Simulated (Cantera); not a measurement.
An adiabatic, constant-volume homogeneous reactor starts with CH4 : H2 : O2 : N2 = 1 : 0.16 : 5.62 : 21.1 (molar parts), at 975 K and 4.93 atm. Integrator tolerance rtol = 1e-08.

Model: GRI-Mech 3.0 (53 species, 325 reactions), integrated in Cantera. Below about 1000 K GRI-Mech 3.0 lacks low-temperature oxidation paths.

Question: What does this change do: pressure from 4.93 atm to 1.09 atm?

Answer: 
| quantity | before | after |
|---|---|---|
| time of steepest temperature rise | 57.4 ms | 82.1 ms |
| temperature at 9.00 s | 2015 K | 2011 K |
| equilibrium temperature | 2015 K | 2011 K |
| x(CH4) at 9.00 s | <1e-12 (gas-phase equilibrium <1e-12) | <1e-12 (gas-phase equilibrium <1e-12) |
| x(H2) at 9.00 s | 2.21e-5 (gas-phase equilibrium 2.21e-5) | 4.59e-5 (gas-phase equilibrium 4.59e-5) |
| x(O2) at 9.00 s | 0.124 (gas-phase equilibrium 0.124) | 0.124 (gas-phase equilibrium 0.124) |
| x(H2O2) at 9.00 s | 1.70e-7 (gas-phase equilibrium 1.70e-7) | 7.85e-8 (gas-phase equilibrium 7.85e-8) |
| x(C2H2) at 9.00 s | <1e-12 (gas-phase equilibrium <1e-12) | <1e-12 (gas-phase equilibrium <1e-12) |
| x(CH2O) at 9.00 s | <1e-12 (gas-phase equilibrium <1e-12) | <1e-12 (gas-phase equilibrium <1e-12) |
| x(O) at 9.00 s | 8.25e-5 (gas-phase equilibrium 8.25e-5) | 0.000172 (gas-phase equilibrium 0.000172) |

Question: What does this change do: initial temperature 975 to 1575 K?

Answer: 
| quantity | before | after |
|---|---|---|
| time of steepest temperature rise | 57.4 ms | 71.3 µs |
| temperature at 9.00 s | 2015 K | 2479 K |
| equilibrium temperature | 2015 K | 2479 K |
| x(CH4) at 9.00 s | <1e-12 (gas-phase equilibrium <1e-12) | <1e-12 (gas-phase equilibrium <1e-12) |
| x(H2) at 9.00 s | 2.21e-5 (gas-phase equilibrium 2.21e-5) | 0.000415 (gas-phase equilibrium 0.000415) |
| x(O2) at 9.00 s | 0.124 (gas-phase equilibrium 0.124) | 0.117 (gas-phase equilibrium 0.117) |
| x(H2O2) at 9.00 s | 1.70e-7 (gas-phase equilibrium 1.70e-7) | 4.78e-7 (gas-phase equilibrium 4.78e-7) |
| x(C2H2) at 9.00 s | <1e-12 (gas-phase equilibrium <1e-12) | <1e-12 (gas-phase equilibrium <1e-12) |
| x(CH2O) at 9.00 s | <1e-12 (gas-phase equilibrium <1e-12) | 1.56e-12 (gas-phase equilibrium 1.56e-12) |
| x(O) at 9.00 s | 8.25e-5 (gas-phase equilibrium 8.25e-5) | 0.00160 (gas-phase equilibrium 0.00160) |

Question: What does this change do: CH4 1 to 1.4 parts?

Answer: 
| quantity | before | after |
|---|---|---|
| time of steepest temperature rise | 57.4 ms | 55.3 ms |
| temperature at 9.00 s | 2015 K | 2312 K |
| equilibrium temperature | 2015 K | 2312 K |
| x(CH4) at 9.00 s | <1e-12 (gas-phase equilibrium <1e-12) | <1e-12 (gas-phase equilibrium <1e-12) |
| x(H2) at 9.00 s | 2.21e-5 (gas-phase equilibrium 2.21e-5) | 0.000221 (gas-phase equilibrium 0.000221) |
| x(O2) at 9.00 s | 0.124 (gas-phase equilibrium 0.124) | 0.0912 (gas-phase equilibrium 0.0912) |
| x(H2O2) at 9.00 s | 1.70e-7 (gas-phase equilibrium 1.70e-7) | 4.87e-7 (gas-phase equilibrium 4.87e-7) |
| x(C2H2) at 9.00 s | <1e-12 (gas-phase equilibrium <1e-12) | <1e-12 (gas-phase equilibrium <1e-12) |
| x(CH2O) at 9.00 s | <1e-12 (gas-phase equilibrium <1e-12) | <1e-12 (gas-phase equilibrium <1e-12) |
| x(O) at 9.00 s | 8.25e-5 (gas-phase equilibrium 8.25e-5) | 0.000469 (gas-phase equilibrium 0.000469) |
